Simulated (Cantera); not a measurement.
Cantera run:

```python
import numpy as np
import cantera as ct

gas_names = """
    C CCL CCL2 CCL3 CCL4 CH CHCL CHCL3 CH2 CH2CL2 CH3 CH3CL CH4 C2 C2CL2 C2CL4 C2CL6 C2H C2HCL
    C2H2,acetylene C2H2,vinylidene C2H3,vinyl C2H4 C2H5 C2H6 C3 C3H3,propargyl C3H4,allene C3H4,propyne
    C3H4,cyclo- C3H5,allyl C3H6,propylene C3H6,cyclo- C3H7,n-propyl C3H7,i-propyl C3H8 C4 C4H2
    C4H4,1,3-cyclo- C4H6,butadiene C4H6,2-butyne C4H6,cyclo- C4H8,1-butene C4H8,cis2-buten
    C4H8,tr2-butene C4H8,isobutene C4H8,cyclo- C4H9,n-butyl C4H9,i-butyl C4H9,s-butyl C4H9,t-butyl
    C4H10,isobutane C4H10,n-butane C5 C5H6,1,3cyclo- C5H8,cyclo- C5H10,1-pentene C5H10,cyclo-
    C5H11,pentyl C5H11,t-pentyl C5H12,n-pentane C5H12,i-pentane CH3C(CH3)2CH3 C6H2 C6H5,phenyl C6H6
    C6H10,cyclo- C6H12,1-hexene C6H12,cyclo- C6H13,n-hexyl C7H7,benzyl C7H8 C7H14,1-heptene
    C7H15,n-heptyl C7H16,n-heptane C8H8,styrene C8H10,ethylbenz C8H16,1-octene C8H17,n-octyl
    C8H18,isooctane C8H18,n-octane C9H19,n-nonyl C10H8,naphthale C10H21,n-decyl C12H9,o-bipheny
    C12H10,bipheny CL CL2 H HCL H2 Si SiC SiC2 SiC4H12 SiCL SiCL2 SiCL3 SiCL4 SiH SiHCL3 SiH2 SiH2CL2
    SiH3 SiH3CL SiH4 Si2 Si2C Si3
""".split()
cond_names = """
    C(gr) C6H6(L) C7H8(L) C8H18(L),n-octa Si(cr) Si(L) SiC(b)
""".split()


def load(file, names, dense=False):
    # The tables refer to 1 bar. Condensed volumes are neglected.
    table = {s.name: s for s in ct.Species.list_from_file(file)}
    out = []
    for n in names:
        d = dict(table[n].input_data)
        d["thermo"] = dict(d["thermo"], **{"reference-pressure": 1e5})
        if dense:
            d["equation-of-state"] = {"model": "constant-volume", "density": "1e6 g/cm^3"}
        out.append(ct.Species.from_dict(d))
    return out


gas = ct.Solution(thermo="ideal-gas", species=load("nasa_gas.yaml", gas_names))
cond = {s.name: ct.Solution(thermo="fixed-stoichiometry", species=[s], name=s.name)
        for s in load("nasa_condensed.yaml", cond_names, dense=True)}
atoms = {
    'CH3SiCl3': {'C': 1, 'H': 3, 'Si': 1, 'CL': 3},
    'C3H8': {'C': 3, 'H': 8},
    'H2': {'H': 2},
    'C2H2': {'C': 2, 'H': 2},
}
top_T = {'C(gr)': 4500, 'SiC(b)': 3050}  # K; cautious upper limits of use, not melting points


def equilibrate(T, P, feed):
    n = {}
    for name, mol in feed.items():
        for a, k in atoms[name].items():
            n[a] = n.get(a, 0.0) + k * mol
    gas.TPX = T, P, n
    mass = sum(n.values()) * gas.mean_molecular_weight
    gas.equilibrate("TP")
    valid = [c for c in cond.values() if c.min_temp <= T <= top_T.get(c.name, c.max_temp)]
    mix = ct.Mixture([(gas, mass / gas.mean_molecular_weight)] + [(c, 0.0) for c in valid])
    mix.T, mix.P = T, P
    mix.equilibrate("TP", solver="vcs", rtol=1e-11, max_steps=5000)
    return mix


results = []
feed = {'CH3SiCl3': 1, 'C3H8': 0.0055, 'H2': 460, 'C2H2': 0.041}  # mol
P = 1333.22  # Pa
for T in [1123, 1273, 1423, 1573, 1723, 1873, 2023, 2173]:
    mix = equilibrate(T, P, feed)
    results.append((T, P, feed, dict(zip(mix.species_names, mix.species_moles))))

top = {s: max(r[3][s] / sum(r[3][g] for g in gas_names) for r in results) for s in gas_names}
cols = sorted((s for s in top if top[s] > 1e-05), key=lambda s: -top[s])[:6]
seen = [c for c in cond_names if any(r[3].get(c, 0) > 1e-12 for r in results)]
print("log10 of partial pressures in bar; condensed amounts in mol")
print(f"{'T/K':>10s}" + "".join(f"{s[:9]:>10s}" for s in cols + seen))
for T, P, feed, n in results:
    ng = sum(n[g] for g in gas_names)
    print(f"{T:10.4g}" + "".join(f"{np.log10(max(n[s] / ng * P / 1e5, 1e-99)):10.3f}" for s in cols)
          + "".join(f"{n.get(c, 0):10.4g}" for c in seen))
```

Output:

```
log10 of partial pressures in bar; condensed amounts in mol
       T/K        H2         H       HCL        Si C2H2,acet       CH4     C(gr)    SiC(b)
      1123    -1.878    -8.310    -4.064   -15.924   -10.052    -5.547         0    0.9999
      1273    -1.878    -7.086    -4.064   -13.335    -8.308    -5.783   0.04104    0.9999
      1423    -1.878    -6.117    -4.064   -11.091    -7.342    -6.175    0.0724    0.9997
      1573    -1.878    -5.330    -4.064    -9.279    -6.563    -6.493   0.06889    0.9993
      1723    -1.879    -4.678    -4.065    -7.785    -5.922    -6.755   0.01091     0.998
      1873    -1.880    -4.130    -4.068    -6.341    -5.771    -7.168         0    0.9771
      2023    -1.885    -3.664    -4.074    -5.264    -5.345    -7.374         0    0.7668
      2173    -1.897    -3.265    -4.089    -4.625    -4.854    -7.500         0         0
```

Cantera equilibrium calculation (NASA polynomials, part measured and part estimated; ideal gas, pure solids and liquids). The feed counts by its element totals alone. The tables' values for SiCl are old estimates; treat these amounts as uncertain. Gases not in the tables: Si2H6 and higher silanes.
